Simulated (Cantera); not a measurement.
An adiabatic, constant-pressure homogeneous reactor starts with CH₄ : H₂ : O₂ : N₂ = 1 : 0.11 : 2.06 : 18.9 (molar parts), equivalence ratio 1.00, at 1300 K and 7500 Torr. Integrator tolerance rtol = 1e-08.

Computed with Cantera and GRI-Mech 3.0 (53 species, 325 reactions).

```tsv
quantity	before	after
time of steepest temperature rise	1.52 ms	1.42 ms
temperature at 0.200 s	2257 K	2472 K
equilibrium temperature	2257 K	2472 K
x(CH₄) at 0.200 s	<1e-12 (gas-phase equilibrium <1e-12)	<1e-12 (gas-phase equilibrium <1e-12)
x(H₂) at 0.200 s	0.00124 (gas-phase equilibrium 0.00124)	0.00221 (gas-phase equilibrium 0.00221)
x(O₂) at 0.200 s	0.00150 (gas-phase equilibrium 0.00150)	0.00247 (gas-phase equilibrium 0.00247)
x(NO) at 0.200 s	0.00126 (gas-phase equilibrium 0.00126)	0.00248 (gas-phase equilibrium 0.00248)
x(CH₂O) at 0.200 s	1.53e-11 (gas-phase equilibrium 1.53e-11)	9.78e-11 (gas-phase equilibrium 9.78e-11)
x(H₂O₂) at 0.200 s	4.54e-8 (gas-phase equilibrium 4.54e-8)	1.33e-7 (gas-phase equilibrium 1.33e-7)
```

Problem. Name the change that produced these shifts.
A) constant volume in place of constant pressure
B) initial temperature 1300 to 1125 K
C) initial temperature 1300 to 973 K
D) initial temperature 1300 to 1700 K

Solution. A, constant volume in place of constant pressure
